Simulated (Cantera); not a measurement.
Input: 1 mol TiN, 0.75 mol O₂, 1.3 mol H₂, 2.3 mol HCl, equilibrated at 4.70 mbar.

These are equilibrium values from Cantera (NASA tables, ideal gas, pure condensed phases), not measurements of a reactor. Candidate condensed phases: H₂O, NH₄Cl, Ti, TiCl₂, TiCl₃, TiCl₄, TiN, TiO, TiO₂, Ti₂O₃, Ti₃O₅, Ti₄O₇; 38 gas species. Mutual solubility and eutectic melting of coexisting phases are not modelled. TiN: taken at fixed stoichiometry. Condensed phases not in the tables: Magnéli phases beyond Ti₄O₇, TiOCl. Kinetics and transport are ignored.

Problem. At 1123 K, list the 5 most abundant gas species with their mole fractions, and the condensed phases.

Solution. HCl 0.470, H₂ 0.380, N₂ 0.122, TiCl₄ 0.0233, TiCl₃ 0.00484. Condensed: TiN(s) + Ti₄O₇(s).
